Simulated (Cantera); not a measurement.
Cantera with NASA thermochemical tables; ideal gases at 1 bar, condensed phases pure. Values are per mole of reaction as written; species without (g) are pure solids or liquids, kept so even where they would boil at 1 bar.

Problem. Between 1673 and 2673 K, where is each reaction favourable under standard conditions?
- 9 F₂(g) + 3 Na₂SO₄ = 3 SF₆(g) + 4 O₃(g) + 6 Na(g)

Solution. 
- 9 F₂(g) + 3 Na₂SO₄ = 3 SF₆(g) + 4 O₃(g) + 6 Na(g): ΔG° is 1176 kJ at 1673 K and 1032 kJ at 2673 K; it stays positive (K < 1). ΔH° is 1392 kJ and ΔS° 134 J/K at 2673 K.
